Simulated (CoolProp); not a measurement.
The fluid at 293.15 K and 7.22 MPa (liquid) is heated at constant pressure to 381 K. The same conditions are run with several fluids, on thermodynamics alone (safety and materials aside).

The numbers come from the reference Helmholtz-energy equation of state of each fluid (nitrous oxide: Lemmon 2006; n-decane: Lemmon 2006; acetone: Lemmon 2006; ethylbenzene: Zhou 2012; R142b: Lemmon 2006) in CoolProp.

```
fluid          heat (kJ/kg)  final phase  final density (kg/m³)
-------------  ------------  -----------  ---------------------
nitrous oxide           288          gas             (withheld)
n-decane                205       liquid                    670
acetone          (withheld)       liquid             (withheld)
ethylbenzene     (withheld)       liquid                    797
R142b                   122       liquid                    906
```

Task: Some entries are withheld; supply them.

Result: 
- nitrous oxide, final density (kg/m³): 123
- acetone, heat (kJ/kg): 196
- acetone, final density (kg/m³): 697
- ethylbenzene, heat (kJ/kg): 164
